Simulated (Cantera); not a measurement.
Feed: 1 mol Si, a varied amount of Br2, 3.6 mol H2, equilibrated at 1077 °C and 0.100 bar.

Equilibrium computed with Cantera from the NASA thermochemical tables; the gas is ideal and each condensed phase is pure. Candidate condensed phases: Br2, Si; 19 gas species. Rates play no part.

**Question.** What share of the Si ends up in condensed phases as a function of n(Br2) (mol), at 0.69, 0.84, 1, 1.2, 1.5, 1.8, 2.2, 2.7, 3.2, 3.9, 4.8, 5.8?

**Answer.** 
```json
[
 {"n(Br2) (mol)": "0.69", "Si condensed (%)": "68.2", "as": "Si(s)"},
 {"n(Br2) (mol)": "0.84", "Si condensed (%)": "59.2", "as": "Si(s)"},
 {"n(Br2) (mol)": "1", "Si condensed (%)": "49.4", "as": "Si(s)"},
 {"n(Br2) (mol)": "1.2", "Si condensed (%)": "37.1", "as": "Si(s)"},
 {"n(Br2) (mol)": "1.5", "Si condensed (%)": "18.4", "as": "Si(s)"},
 {"n(Br2) (mol)": "1.8", "Si condensed (%)": "0.0", "as": "-"},
 {"n(Br2) (mol)": "2.2", "Si condensed (%)": "0.0", "as": "-"},
 {"n(Br2) (mol)": "2.7", "Si condensed (%)": "0.0", "as": "-"},
 {"n(Br2) (mol)": "3.2", "Si condensed (%)": "0.0", "as": "-"},
 {"n(Br2) (mol)": "3.9", "Si condensed (%)": "0.0", "as": "-"},
 {"n(Br2) (mol)": "4.8", "Si condensed (%)": "0.0", "as": "-"},
 {"n(Br2) (mol)": "5.8", "Si condensed (%)": "0.0", "as": "-"}
]
```
